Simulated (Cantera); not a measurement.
A perfectly stirred reactor is fed with 3.87 % C2H6, 20.2 % O2, 75.9 % N2, equivalence ratio 0.67, at 10.0 bar; it is adiabatic with a 775 K inlet, and is followed from long to short residence time, starting on the burning branch (τ in s: 0.42, 0.17, 0.073, 0.03, 0.013, 0.0053, 0.0022, 0.00092, 0.00038, 0.00016, 6.7e-05, 2.8e-05).

Computed with Cantera and GRI-Mech 3.0 (53 species, 325 reactions).

**Question.** Predict: blow-out, bracketed by the residence times tried; x(C2H6) at τ = 0.420 s; x(O2) at τ = 0.420 s; x(NO2) at τ = 0.420 s; x(H2O) at τ = 0.420 s; x(CH3) at τ = 0.420 s; x(C2H6) at τ = 2.20 ms; x(O2) at τ = 2.20 ms; x(NO2) at τ = 2.20 ms; x(H2O) at τ = 2.20 ms; x(CH3) at τ = 2.20 ms.

**Answer.** blow-out, bracketed by the residence times tried: burning at 28.0 µs, the shortest tried
x(C2H6) at τ = 0.420 s: 1.14e-8
x(O2) at τ = 0.420 s: 0.0625
x(NO2) at τ = 0.420 s: 1.13e-5
x(H2O) at τ = 0.420 s: 0.113
x(CH3) at τ = 0.420 s: 2.52e-8
x(C2H6) at τ = 2.20 ms: 1.80e-6
x(O2) at τ = 2.20 ms: 0.0651
x(NO2) at τ = 2.20 ms: 6.91e-7
x(H2O) at τ = 2.20 ms: 0.112
x(CH3) at τ = 2.20 ms: 3.16e-6
